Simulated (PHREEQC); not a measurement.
PHREEQC input (Pitzer model, pitzer.dat):

```
SOLUTION 1
  temp 25
  units mol/kgw
  pH 7 charge
  K 0.0089
  C(4) 3.3e-06
END
```

Output (species under 1e-10 mol/kgw left out):

```
Initial solution 1.

-----------------------------Solution composition------------------------------

	Elements           Molality       Moles

	C(4)              3.300e-06   3.300e-06
	K                 8.900e-03   8.900e-03

----------------------------Description of solution----------------------------

                                       pH  =  11.903      Charge balance
                                       pe  =   4.000
    Specific Conductance (µS/cm,  25°C)  = 2258
                        Density (g/cm³)  =   0.99750
                               Volume (L)  =   1.00301
                        Activity of water  =   1.000
                 Ionic strength (mol/kgw)  =   8.903e-03
                       Mass of water (kg)  =   1.000e+00
                 Total alkalinity (eq/kg)  =   8.900e-03
                       Total CO2 (mol/kg)  =   3.300e-06
                       Temperature (°C)  =  25.00
                  Electrical balance (eq)  =   2.711e-15
 Percent error, 100*(Cat-|An|)/(Cat+|An|)  =   0.00
                               Iterations  =  13
                         Gamma iterations  =   2
                      Osmotic coefficient  =   0.97032
                         Density of water  =   0.99704
                                  Total H  = 1.110213e+02
                                  Total O  = 5.551512e+01

----------------------------Distribution of species----------------------------

                                                    MacInnes  MacInnes
                                MacInnes       Log       Log       Log    mole V
   Species          Molality    Activity  Molality  Activity     Gamma  cm³/mol

   OH-             8.893e-03   8.087e-03    -2.051    -2.092    -0.041     -4.04
   H2O             5.551e+01   9.997e-01     1.744    -0.000     0.000     18.07
C(4)          3.300e-06
   CO3-2           3.235e-06   2.161e-06    -5.490    -5.665    -0.175     -3.51
   HCO3-           6.511e-08   5.904e-08    -7.186    -7.229    -0.043     24.82
K             8.900e-03
   K+              8.900e-03   8.078e-03    -2.051    -2.093    -0.042      9.06

------------------------------Saturation indices-------------------------------

  Phase               SI** log IAP   log K(298 K,   1 atm)

  CO2(g)          -11.32    -12.79   -1.47  CO2
  H2O(g)           -1.50     -0.00    1.50  H2O
  Kalicinite       -9.72    -19.66   -9.94  KHCO3

**For a gas, SI = log10(fugacity). Fugacity = pressure * phi / 1 atm.
  For ideal gases, phi = 1.
```

Precipitation was switched off in this run. Complexes and solids missing from the database can't appear. Rows of some solids may be left out of the saturation table. The pe isn't typed and stays at its default of 4, so the indices of metals, sulfur and redox gases mean little.
